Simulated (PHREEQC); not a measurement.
Part of a PHREEQC output (ion-association model, phreeqc.dat) (species under 1e-09 mol/kgw left out):

```
Initial solution 1.

-----------------------------Solution composition------------------------------

	Elements           Molality       Moles

	Ca                3.651e-03   3.651e-03
	Cl                4.982e-02   4.982e-02
	Cu(2)             3.717e-05   3.717e-05
	K                 9.731e-04   9.731e-04
	Mg                8.677e-03   8.677e-03
	Na                1.106e-01   1.106e-01
	S(6)              4.802e-02   4.802e-02

----------------------------Description of solution----------------------------

                                       pH  =   2.480
                                       pe  =  11.900
    Specific Conductance (µS/cm,  35°C)  = 15438
                        Density (g/cm³)  =   1.00168
                               Volume (L)  =   1.00764
                        Activity of water  =   0.996
                 Ionic strength (mol/kgw)  =   1.616e-01
                       Mass of water (kg)  =   1.000e+00
                 Total alkalinity (eq/kg)  =  -9.412e-03
                       Temperature (°C)  =  35.00
                  Electrical balance (eq)  =  -1.012e-04
 Percent error, 100*(Cat-|An|)/(Cat+|An|)  =  -0.04
                               Iterations  =   6
                                  Total H  = 1.110218e+02
                                  Total O  = 5.569828e+01

----------------------------Distribution of species----------------------------

                                               Log       Log       Log    mole V
   Species          Molality    Activity  Molality  Activity     Gamma  cm³/mol

   H+              4.122e-03   3.311e-03    -2.385    -2.480    -0.095      0.00
   H2O             5.551e+01   9.964e-01     1.744    -0.002     0.000     18.12
Ca            3.651e-03
   Ca+2            2.249e-03   7.531e-04    -2.648    -3.123    -0.475    -17.16
   CaSO4           1.355e-03   1.406e-03    -2.868    -2.852     0.016      7.83
   CaHSO4+         4.747e-05   3.570e-05    -4.324    -4.447    -0.124     (0)
Cl            4.982e-02
   Cl-             4.982e-02   3.625e-02    -1.303    -1.441    -0.138     18.63
   CuCl+           1.537e-06   1.123e-06    -5.813    -5.950    -0.136     -1.14
   CuCl2           2.338e-08   2.427e-08    -7.631    -7.615     0.016     41.14
Cu(2)         3.717e-05
   Cu+2            2.089e-05   7.165e-06    -4.680    -5.145    -0.465    -25.89
   CuSO4           1.471e-05   1.527e-05    -4.832    -4.816     0.016     14.18
   CuCl+           1.537e-06   1.123e-06    -5.813    -5.950    -0.136     -1.14
   CuCl2           2.338e-08   2.427e-08    -7.631    -7.615     0.016     41.14
K             9.731e-04
   K+              9.029e-04   6.539e-04    -3.044    -3.184    -0.140      9.60
   KSO4-           7.028e-05   5.312e-05    -4.153    -4.275    -0.122     34.66
Mg            8.677e-03
   MgSO4           4.346e-03   4.510e-03    -2.362    -2.346     0.016      6.17
   Mg+2            4.331e-03   1.536e-03    -2.363    -2.814    -0.450    -21.29
Na            1.106e-01
   Na+             1.052e-01   7.939e-02    -0.978    -1.100    -0.122     -0.55
   NaSO4-          5.465e-03   4.131e-03    -2.262    -2.384    -0.122     16.82
S(6)          4.802e-02
   SO4-2           3.147e-02   9.765e-03    -1.502    -2.010    -0.508     17.01
   NaSO4-          5.465e-03   4.131e-03    -2.262    -2.384    -0.122     16.82
   HSO4-           5.243e-03   3.943e-03    -2.280    -2.404    -0.124     41.18
   MgSO4           4.346e-03   4.510e-03    -2.362    -2.346     0.016      6.17
   CaSO4           1.355e-03   1.406e-03    -2.868    -2.852     0.016      7.83
   KSO4-           7.028e-05   5.312e-05    -4.153    -4.275    -0.122     34.66
   CaHSO4+         4.747e-05   3.570e-05    -4.324    -4.447    -0.124     (0)
   CuSO4           1.471e-05   1.527e-05    -4.832    -4.816     0.016     14.18

------------------------------Saturation indices-------------------------------

  Phase               SI** log IAP   log K(308 K,   1 atm)

  Gypsum           -0.55     -5.14   -4.59  CaSO4:2H2O
  H2(g)           -28.83    -31.95   -3.12  H2
  H2O(g)           -1.26     -0.00    1.26  H2O
  Halite           -4.12     -2.54    1.58  NaCl
  O2(g)           -22.40    -25.36   -2.96  O2
  Sylvite          -5.57     -4.63    0.95  KCl

**For a gas, SI = log10(fugacity). Fugacity = pressure * phi / 1 atm.
  For ideal gases, phi = 1.
```

What share of the Mg does its main species hold, and what mean charge does dissolved Mg carry?

MgSO4 holds 50 % of the Mg; over all its species the charge per Mg is 1.00.

This is a speciation only: nothing precipitates in the calculation. Species that the database lacks are ignored. Rows of some solids may be left out of the saturation table. Solids whose constants lack an enthalpy keep their 25 °C log K in the table.
